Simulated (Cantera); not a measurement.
Source: NASA polynomial tables (part measured, part estimated), evaluated in Cantera. Values are per mole of reaction as written; species without (g) are pure solids or liquids, kept so even where they would boil at 1 bar. ZrN: taken at fixed stoichiometry.

3 OH(g) + ZrN = NH3(g) + O3(g) + Zr, with ΔH° = 343.0 kJ and ΔS° = -119.7 J/K at 300 K.

Problem. How far is the shortcut ΔG° ≈ ΔH°(300 K) − T·ΔS°(300 K) from the full temperature-dependent value at 1550, 1650, 1750, 1850, 1950, 2050 K?

Solution. 
```json
[
 {"T (K)": "1550", "shortcut (kJ)": "528.5", "full (kJ)": "548.7", "difference (kJ)": "-20.2", "difference in log10 K": "0.68", "condensed phases": "ZrN(s), Zr(β)"},
 {"T (K)": "1650", "shortcut (kJ)": "540.5", "full (kJ)": "562.5", "difference (kJ)": "-22.0", "difference in log10 K": "0.70", "condensed phases": "ZrN(s), Zr(β)"},
 {"T (K)": "1750", "shortcut (kJ)": "552.4", "full (kJ)": "576.2", "difference (kJ)": "-23.7", "difference in log10 K": "0.71", "condensed phases": "ZrN(s), Zr(β)"},
 {"T (K)": "1850", "shortcut (kJ)": "564.4", "full (kJ)": "589.9", "difference (kJ)": "-25.4", "difference in log10 K": "0.72", "condensed phases": "ZrN(s), Zr(β)"},
 {"T (K)": "1950", "shortcut (kJ)": "576.4", "full (kJ)": "603.5", "difference (kJ)": "-27.1", "difference in log10 K": "0.73", "condensed phases": "ZrN(s), Zr(β)"},
 {"T (K)": "2050", "shortcut (kJ)": "588.3", "full (kJ)": "617.1", "difference (kJ)": "-28.8", "difference in log10 K": "0.73", "condensed phases": "ZrN(s), Zr(β)"}
]
```
The shortcut ignores heat capacities and the phase changes listed.
